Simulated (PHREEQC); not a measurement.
Part of a PHREEQC output (ion-association model, wateq4f.dat) (species under 1e-09 mol/kgw left out):

```
Initial solution 1.

-----------------------------Solution composition------------------------------

	Elements           Molality       Moles

	B                 2.200e-04   2.200e-04
	Cl                2.400e-05   2.400e-05
	S(6)              7.300e-03   7.300e-03
	Zn                7.300e-03   7.300e-03

----------------------------Description of solution----------------------------

                                       pH  =   4.777      Charge balance
                                       pe  =   4.000
                        Activity of water  =   1.000
                 Ionic strength (mol/kgw)  =   2.058e-02
                       Mass of water (kg)  =   1.000e+00
                 Total alkalinity (eq/kg)  =  -2.400e-05
                       Temperature (°C)  =  25.00
                  Electrical balance (eq)  =   2.015e-13
 Percent error, 100*(Cat-|An|)/(Cat+|An|)  =   0.00
                               Iterations  =   6
                                  Total H  = 1.110131e+02
                                  Total O  = 5.553608e+01

----------------------------Distribution of species----------------------------

                                               Log       Log       Log    mole V
   Species          Molality    Activity  Molality  Activity     Gamma  cm³/mol

   H+              1.879e-05   1.669e-05    -4.726    -4.777    -0.051      0.00
   H2O             5.551e+01   9.998e-01     1.744    -0.000     0.000     18.07
B             2.200e-04
   H3BO3           2.200e-04   2.210e-04    -3.658    -3.656     0.002     (0)
   H2BO3-          8.858e-09   7.619e-09    -8.053    -8.118    -0.065     (0)
Cl            2.400e-05
   Cl-             2.381e-05   2.061e-05    -4.623    -4.686    -0.062     (0)
   ZnCl+           1.944e-07   1.687e-07    -6.711    -6.773    -0.062     (0)
S(6)          7.300e-03
   SO4-2           5.049e-03   2.921e-03    -2.297    -2.534    -0.238     (0)
   ZnSO4           2.072e-03   2.082e-03    -2.684    -2.682     0.002     (0)
   Zn(SO4)2-2      8.657e-05   4.943e-05    -4.063    -4.306    -0.243     (0)
   HSO4-           5.449e-06   4.741e-06    -5.264    -5.324    -0.060     (0)
Zn            7.300e-03
   Zn+2            5.141e-03   3.040e-03    -2.289    -2.517    -0.228     (0)
   ZnSO4           2.072e-03   2.082e-03    -2.684    -2.682     0.002     (0)
   Zn(SO4)2-2      8.657e-05   4.943e-05    -4.063    -4.306    -0.243     (0)
   ZnOH+           2.296e-07   1.996e-07    -6.639    -6.700    -0.061     (0)
   ZnCl+           1.944e-07   1.687e-07    -6.711    -6.773    -0.062     (0)

------------------------------Saturation indices-------------------------------

  Phase               SI** log IAP   log K(298 K,   1 atm)

  Bianchite        -3.29     -5.05   -1.76  ZnSO4:6H2O
  Goslarite        -3.09     -5.05   -1.96  ZnSO4:7H2O
  H2(g)           -17.55    -20.70   -3.15  H2
  H2O(g)           -1.51     -0.00    1.51  H2O
  O2(g)           -48.08    -50.97   -2.89  O2
  Zincite(c)       -4.10      7.04   11.14  ZnO
  Zincosite        -8.06     -5.05    3.01  ZnSO4
  Zn(OH)2-a        -5.41      7.04   12.45  Zn(OH)2
  Zn(OH)2-b        -4.71      7.04   11.75  Zn(OH)2
  Zn(OH)2-c        -5.16      7.04   12.20  Zn(OH)2
  Zn(OH)2-e        -4.46      7.04   11.50  Zn(OH)2
  Zn(OH)2-g        -4.67      7.04   11.71  Zn(OH)2
  Zn2(OH)2SO4      -5.51      1.99    7.50  Zn2(OH)2SO4
  Zn2(OH)3Cl      -10.59      4.61   15.20  Zn2(OH)3Cl
  Zn3O(SO4)2      -22.09     -3.07   19.02  ZnO:2ZnSO4
  Zn4(OH)6SO4     -12.34     16.06   28.40  Zn4(OH)6SO4
  Zn5(OH)8Cl2     -22.24     16.26   38.50  Zn5(OH)8Cl2
  ZnCl2           -18.92    -11.89    7.03  ZnCl2
  ZnMetal         -36.27    -10.52   25.76  Zn
  ZnO(a)           -4.27      7.04   11.31  ZnO
  ZnSO4:H2O        -4.48     -5.05   -0.57  ZnSO4:H2O

**For a gas, SI = log10(fugacity). Fugacity = pressure * phi / 1 atm.
  For ideal gases, phi = 1.
```

Question: What share of the Zn does its main species hold, and what mean charge does dissolved Zn carry?

Answer: Zn+2 holds 70 % of the Zn; over all its species the charge per Zn is 1.38.

No solid was allowed to form. Rows of some solids may be left out of the saturation table. The pe isn't typed and stays at its default of 4, so the indices of metals, sulfur and redox gases mean little.
